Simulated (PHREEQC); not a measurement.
PHREEQC input (ion-association model, phreeqc.dat):

```
SOLUTION 1
  temp 25
  units mmol/kgw
  pH 7 charge
  S(-2) 0.51
  Na 0.93
END
```

Output:

```
Initial solution 1.

-----------------------------Solution composition------------------------------

	Elements           Molality       Moles

	Na                9.300e-04   9.300e-04
	S(-2)             5.100e-04   5.100e-04

----------------------------Description of solution----------------------------

                                       pH  =  10.600      Charge balance
                                       pe  =   4.000
    Specific Conductance (µS/cm,  25°C)  = 158
                        Density (g/cm³)  =   0.99708
                               Volume (L)  =   1.00297
                        Activity of water  =   1.000
                 Ionic strength (mol/kgw)  =   9.327e-04
                       Mass of water (kg)  =   1.000e+00
                 Total alkalinity (eq/kg)  =   9.300e-04
                       Temperature (°C)  =  25.00
                  Electrical balance (eq)  =  -2.698e-15
 Percent error, 100*(Cat-|An|)/(Cat+|An|)  =  -0.00
                               Iterations  =   9
                                  Total H  = 1.110134e+02
                                  Total O  = 5.550663e+01

----------------------------Distribution of species----------------------------

                                               Log       Log       Log    mole V
   Species          Molality    Activity  Molality  Activity     Gamma  cm³/mol

   OH-             4.174e-04   4.032e-04    -3.379    -3.394    -0.015     -4.11
   H+              2.594e-11   2.510e-11   -10.586   -10.600    -0.014      0.00
   H2O             5.551e+01   1.000e+00     1.744    -0.000     0.000     18.07
H(0)          8.920e-33
   H2              4.460e-33   4.461e-33   -32.351   -32.351     0.000     28.61
Na            9.300e-04
   Na+             9.300e-04   8.987e-04    -3.032    -3.046    -0.015     -1.48
   NaOH            3.623e-17   3.623e-17   -16.441   -16.441     0.000     (0)
O(0)          4.188e-28
   O2              2.094e-28   2.094e-28   -27.679   -27.679     0.000     30.40
S(-2)         5.100e-04
   HS-             5.072e-04   4.899e-04    -3.295    -3.310    -0.015     20.60
   S-2             2.702e-06   2.357e-06    -5.568    -5.628    -0.059     (0)
   H2S             1.075e-07   1.075e-07    -6.969    -6.968     0.000     37.16

------------------------------Saturation indices-------------------------------

  Phase               SI** log IAP   log K(298 K,   1 atm)

  H2(g)           -29.25    -32.35   -3.10  H2
  H2O(g)           -1.50     -0.00    1.50  H2O
  H2S(g)           -5.92    -13.91   -7.99  H2S
  O2(g)           -24.79    -27.68   -2.89  O2
  Sulfur           17.35     22.23    4.88  S

**For a gas, SI = log10(fugacity). Fugacity = pressure * phi / 1 atm.
  For ideal gases, phi = 1.
```

Precipitation was switched off in this run. Rows of some solids may be left out of the saturation table. The pe isn't typed and stays at its default of 4, so the indices of metals, sulfur and redox gases mean little.
